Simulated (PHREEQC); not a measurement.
PHREEQC input (ion-association model, phreeqc.dat):

```
SOLUTION 1
  temp 60
  units mmol/kgw
  pH 7 charge
END
USE solution 1
INCREMENTAL_REACTIONS true
KINETICS 1
  Quartz
    -formula SiO2
    -m0 0.015
    -parms 0.57 1
  -steps 437500 437500 437000 438000 438000 437000 437000 438000 438000 437000 437000 438000 438000 437000 437000 438000
  -cvode true
EQUILIBRIUM_PHASES 1
  O2(g) -0.68 10
SELECTED_OUTPUT 1
  -reset false
  -pH true
  -pe true
  -ionic_strength true
  -water true
  -kinetic_reactants Quartz
  -totals Si
  -molalities H+ H4SiO4 OH- O2 H3SiO4- H2SiO4-2
  -saturation_indices Quartz
PRINT
  -reset false
END
```

Selected output (columns that matter, 14 of 16 rows; time (s) added in front):

```
time (s)	pH	mu	Si	m_H+	m_H4SiO4	m_OH-	si_Quartz	dk_Quartz
437500	6.5076	3.1093e-07	3.4445e-09	3.1093e-07	3.4402e-09	3.1093e-07	-4.9443	-3.4445e-09
875000	6.5076	3.1094e-07	6.8891e-09	3.1094e-07	6.8803e-09	3.1093e-07	-4.6432	-3.4445e-09
1.312e+06	6.5076	3.1094e-07	1.033e-08	3.1094e-07	1.0317e-08	3.1092e-07	-4.4673	-3.4405e-09
1.75e+06	6.5076	3.1094e-07	1.3778e-08	3.1094e-07	1.3761e-08	3.1092e-07	-4.3422	-3.4484e-09
2.625e+06	6.5076	3.1094e-07	2.0667e-08	3.1094e-07	2.0641e-08	3.1092e-07	-4.1661	-3.4404e-09
3.062e+06	6.5076	3.1095e-07	2.4107e-08	3.1095e-07	2.4077e-08	3.1092e-07	-4.0992	-3.4404e-09
3.5e+06	6.5076	3.1095e-07	2.7555e-08	3.1095e-07	2.752e-08	3.1091e-07	-4.0412	-3.4482e-09
3.938e+06	6.5076	3.1095e-07	3.1003e-08	3.1095e-07	3.0964e-08	3.1091e-07	-3.99	-3.4482e-09
4.375e+06	6.5076	3.1095e-07	3.4444e-08	3.1095e-07	3.44e-08	3.1091e-07	-3.9443	-3.4403e-09
4.812e+06	6.5076	3.1095e-07	3.7884e-08	3.1095e-07	3.7836e-08	3.1091e-07	-3.9029	-3.4402e-09
5.688e+06	6.5076	3.1096e-07	4.478e-08	3.1096e-07	4.4723e-08	3.109e-07	-3.8303	-3.448e-09
6.125e+06	6.5076	3.1096e-07	4.822e-08	3.1096e-07	4.8159e-08	3.109e-07	-3.7982	-3.4401e-09
6.562e+06	6.5076	3.1096e-07	5.166e-08	3.1096e-07	5.1595e-08	3.109e-07	-3.7682	-3.4401e-09
7e+06	6.5076	3.1097e-07	5.5108e-08	3.1097e-07	5.5038e-08	3.109e-07	-3.7402	-3.4479e-09
```

At this temperature some constants are extrapolated from 25 °C, and those without enthalpy data are left unchanged.
